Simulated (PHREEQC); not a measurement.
Brine (model solution)

Solution (9.8 °C): 4.3 mmol/kgw NaOH and 89 mmol/kgw MgCl2. Closed to the air; pH follows from the charge balance.

The numbers come from PHREEQC with the ion-association model, wateq4f.dat.

pH: 11.08
ionic strength: 0.264 mol/kgw
total alkalinity: 4.30 meq/kg

| species | molality | activity | log γ |
|---|---|---|---|
| Cl- | 0.178 | 0.124 | -0.157 |
| Mg+2 | 0.0852 | 0.0283 | -0.479 |
| Na+ | 0.00430 | 0.00316 | -0.133 |
| MgOH+ | 0.00380 | 0.00287 | -0.122 |
| OH- | 0.000495 | 0.000342 | -0.161 |

This is a speciation only: nothing precipitates in the calculation. The solution is supersaturated, for example in Brucite, so a real one may precipitate; this is no full list. At this temperature some constants are extrapolated from 25 °C, and those without enthalpy data are left unchanged.
